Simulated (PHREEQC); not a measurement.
Consider water at 25 °C with 4 mmol/kgw NaOH, 0.31 mmol/kgw MgSO4 and 0.27 mmol/kgw LiCl. Closed to the air; pH follows from the charge balance.

Equilibrium calculation in PHREEQC: ion-association model, wateq4f.dat.

```json
[
 {"quantity": "pH", "before": "11.55", "after": "11.85"},
 {"quantity": "MgOH+ (mol/kgw)", "before": "0.000154", "after": "0.000202"},
 {"quantity": "Mg+2 (mol/kgw)", "before": "0.000150", "after": "0.000105"},
 {"quantity": "SI of Brucite (Mg(OH)2)", "before": "+2.31", "after": "+2.71"}
]
```

Q: Which change was made?
A) LiCl replaced by RbCl at the same molality
B) MgSO4 replaced by MgBr2 at the same molality
C) LiCl replaced by LiOH at the same molality
D) diluted 10-fold with water
E) NaOH from 0.004 to 0.008 mol/kgw

A: E, NaOH from 0.004 to 0.008 mol/kgw

No solid was allowed to form. Some of these states are supersaturated (in Brucite, for instance).
